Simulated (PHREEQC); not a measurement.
PHREEQC input (ion-association model, wateq4f.dat):

```
SOLUTION_SPECIES
  PO4-3 + 3H+ = H3PO4  # constants of phreeqc.dat
    -log_k 21.721
    -delta_h -10.1 kJ
SOLUTION 1
  temp 25
  units mol/kgw
  pH 7 charge
  P 0.0036
  Na 0.05972
  F 0.00012
  Cl 0.056
END
```

Output (species under 1e-10 mol/kgw left out):

```
Initial solution 1.

-----------------------------Solution composition------------------------------

	Elements           Molality       Moles

	Cl                5.600e-02   5.600e-02
	F                 1.200e-04   1.200e-04
	Na                5.972e-02   5.972e-02
	P                 3.600e-03   3.600e-03

----------------------------Description of solution----------------------------

                                       pH  =   4.803      Charge balance
                                       pe  =   4.000
                        Activity of water  =   0.998
                 Ionic strength (mol/kgw)  =   5.976e-02
                       Mass of water (kg)  =   1.000e+00
                 Total alkalinity (eq/kg)  =  -6.906e-15
                       Temperature (°C)  =  25.00
                  Electrical balance (eq)  =   1.954e-14
 Percent error, 100*(Cat-|An|)/(Cat+|An|)  =   0.00
                               Iterations  =   9
                                  Total H  = 1.110196e+02
                                  Total O  = 5.552062e+01

----------------------------Distribution of species----------------------------

                                               Log       Log       Log    mole V
   Species          Molality    Activity  Molality  Activity     Gamma  cm³/mol

   H+              1.861e-05   1.575e-05    -4.730    -4.803    -0.072      0.00
   OH-             7.935e-10   6.342e-10    -9.100    -9.198    -0.097     (0)
   H2O             5.551e+01   9.980e-01     1.744    -0.001     0.000     18.07
Cl            5.600e-02
   Cl-             5.600e-02   4.485e-02    -1.252    -1.348    -0.096     (0)
F             1.200e-04
   F-              1.153e-04   9.216e-05    -3.938    -4.035    -0.097     (0)
   NaF             2.540e-06   2.575e-06    -5.595    -5.589     0.006     (0)
   HF              2.147e-06   2.177e-06    -5.668    -5.662     0.006     (0)
   HF2-            9.633e-10   7.699e-10    -9.016    -9.114    -0.097     (0)
Na            5.972e-02
   Na+             5.972e-02   4.855e-02    -1.224    -1.314    -0.090     (0)
   NaF             2.540e-06   2.575e-06    -5.595    -5.589     0.006     (0)
   NaHPO4-         1.331e-06   1.089e-06    -5.876    -5.963    -0.087     (0)
P             3.600e-03
   H2PO4-          3.566e-03   2.919e-03    -2.448    -2.535    -0.087     (0)
   HPO4-2          2.610e-05   1.150e-05    -4.583    -4.939    -0.356     (0)
   H3PO4           6.677e-06   6.769e-06    -5.175    -5.169     0.006     (0)
   NaHPO4-         1.331e-06   1.089e-06    -5.876    -5.963    -0.087     (0)

------------------------------Saturation indices-------------------------------

  Phase               SI** log IAP   log K(298 K,   1 atm)

  H2(g)           -17.61    -20.76   -3.15  H2
  H2O(g)           -1.51     -0.00    1.51  H2O
  Halite           -4.24     -2.66    1.58  NaCl
  O2(g)           -47.98    -50.87   -2.89  O2

**For a gas, SI = log10(fugacity). Fugacity = pressure * phi / 1 atm.
  For ideal gases, phi = 1.
```

Precipitation was switched off in this run. H3PO4, which wateq4f.dat lacks, is added to it with the constant of phreeqc.dat. Rows of some solids may be left out of the saturation table. The pe isn't typed and stays at its default of 4, so the indices of metals, sulfur and redox gases mean little.
